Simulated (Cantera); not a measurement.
Input: 1 mol CO, 0.33 mol NH3, 6.6 mol H2, held at 25.0 Pa.

Equilibrium computed with Cantera from the NASA thermochemical tables; the gas is ideal and each condensed phase is pure. Candidate condensed phases: C, C6H6, C7H8, C8H18, H2O; 136 gas species. Equilibrium is a limit: real reactors are often held back by kinetics, nucleation or transport.

Task: At 1950 °C, list the 4 most abundant gas species with their mole fractions, and the condensed phases.

Result: H2 0.574, H 0.307, CO 0.102, N2 0.0169. Condensed: gas only.
